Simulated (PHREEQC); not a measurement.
Part of a PHREEQC output (ion-association model, phreeqc.dat) (species under 1e-09 mol/kgw left out):

```
Initial solution 1.

-----------------------------Solution composition------------------------------

	Elements           Molality       Moles

	F                 3.860e-03   3.860e-03
	Si                5.500e-04   5.500e-04

----------------------------Description of solution----------------------------

                                       pH  =   2.964      Charge balance
                                       pe  =   4.000
    Specific Conductance (µS/cm,  50°C)  = 708
                        Density (g/cm³)  =   0.98810
                               Volume (L)  =   1.01217
                        Activity of water  =   1.000
                 Ionic strength (mol/kgw)  =   1.212e-03
                       Mass of water (kg)  =   1.000e+00
                 Total alkalinity (eq/kg)  =  -3.860e-03
                       Temperature (°C)  =  50.00
                  Electrical balance (eq)  =   4.392e-15
 Percent error, 100*(Cat-|An|)/(Cat+|An|)  =   0.00
                               Iterations  =  13
                                  Total H  = 1.110178e+02
                                  Total O  = 5.550809e+01

----------------------------Distribution of species----------------------------

                                               Log       Log       Log    mole V
   Species          Molality    Activity  Molality  Activity     Gamma  cm³/mol

   H+              1.129e-03   1.086e-03    -2.947    -2.964    -0.017      0.00
   H2O             5.551e+01   9.999e-01     1.744    -0.000     0.000     18.23
F             3.860e-03
   HF              2.392e-03   2.393e-03    -2.621    -2.621     0.000     13.33
   F-              9.549e-04   9.164e-04    -3.020    -3.038    -0.018     -1.51
   SiF6-2          8.222e-05   6.993e-05    -4.085    -4.155    -0.070     43.12
   HF2-            9.907e-06   9.509e-06    -5.004    -5.022    -0.018     22.62
Si            5.500e-04
   H4SiO4          4.678e-04   4.679e-04    -3.330    -3.330     0.000     50.51
   SiF6-2          8.222e-05   6.993e-05    -4.085    -4.155    -0.070     43.12

------------------------------Saturation indices-------------------------------

  Phase               SI** log IAP   log K(323 K,   1 atm)

  Chalcedony       -0.05     -3.33   -3.28  SiO2
  H2(g)           -14.04    -17.18   -3.14  H2
  H2O(g)           -0.92     -0.00    0.92  H2O
  O2(g)           -47.55    -50.58   -3.03  O2
  Quartz            0.31     -3.33   -3.64  SiO2
  SiO2(a)          -0.81     -3.33   -2.52  SiO2

**For a gas, SI = log10(fugacity). Fugacity = pressure * phi / 1 atm.
  For ideal gases, phi = 1.
```

Question: What share of the F does its main species hold, and what mean charge does dissolved F carry?

Answer: HF holds 62 % of the F; over all its species the charge per F is -0.29.

No solid was allowed to form. Examples of supersaturated solids here: Quartz (slow to form). Others may be too. Species that the database lacks are ignored. At this temperature some constants are extrapolated from 25 °C, and those without enthalpy data are left unchanged. SiF6-2 is the database's only silicon fluoride. Rows of some solids may be left out of the saturation table. The pe isn't typed and stays at its default of 4, so the indices of metals, sulfur and redox gases mean little. The printed conductance leaves out ions that have no diffusion coefficient in the database. Solids whose constants lack an enthalpy keep their 25 °C log K in the table.
